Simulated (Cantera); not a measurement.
Source: NASA polynomial tables (part measured, part estimated), evaluated in Cantera. Values are per mole of reaction as written; species without (g) are pure solids or liquids, kept so even where they would boil at 1 bar. TiO: taken at fixed stoichiometry.

6 Ti₂O₃ + 2 OH(g) ⇌ H₂(g) + 4 Ti₃O₅

```
T (K)    ΔH° (kJ)   ΔS° (J/K)    ΔG° (kJ)     log10 K    condensed phases
-----  ----------  ----------  ----------  ----------  ------------------
1623       -810.5      -166.4      -540.4       17.39  Ti₂O₃(s), Ti₃O₅(s)
1723       -807.8      -164.8      -523.9       15.88  Ti₂O₃(s), Ti₃O₅(s)
1823       -803.4      -162.3      -507.5       14.54  Ti₂O₃(s), Ti₃O₅(s)
1923       -797.3      -159.1      -491.4       13.35  Ti₂O₃(s), Ti₃O₅(s)
2023       -789.6      -155.2      -475.7       12.28  Ti₂O₃(s), Ti₃O₅(s)
2123       -720.5      -112.1      -482.5       11.87  Ti₂O₃(l), Ti₃O₅(l)
2223   (withheld)  (withheld)  (withheld)  (withheld)  Ti₂O₃(l), Ti₃O₅(l)
2323   (withheld)  (withheld)  (withheld)  (withheld)  Ti₂O₃(l), Ti₃O₅(l)
```

### Question
What belongs in the gaps?

### Answer

- 2223, ΔH° (kJ): -711.1
- 2223, ΔS° (J/K): -107.8
- 2223, ΔG° (kJ): -471.5
- 2223, log10 K: 11.08
- 2323, ΔH° (kJ): -701.8
- 2323, ΔS° (J/K): -103.7
- 2323, ΔG° (kJ): -460.9
- 2323, log10 K: 10.36
